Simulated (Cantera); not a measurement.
A freely propagating, adiabatic, planar premixed flame of 7.13 % C2H4, 19.5 % O2, 73.4 % N2, equivalence ratio 1.1, unburnt at 525 K and 1280 Torr; mixture-averaged transport, grid criteria slope 0.08 and curve 0.16, no radiation.

Computed with Cantera and GRI-Mech 3.0 (53 species, 325 reactions). GRI-Mech 3.0 was tuned for natural gas; its chemistry of ethylene as a main component is partial and can be far from experiment. Burning velocities carry a grid error of a few per cent, more on coarse grids.

Q: Predict: laminar burning velocity; thermal thickness; peak x(CH2CO); peak x(H2).

A: laminar burning velocity: 203 cm/s
thermal thickness: 0.140 mm
peak x(CH2CO): 0.00340
peak x(H2): 0.0234
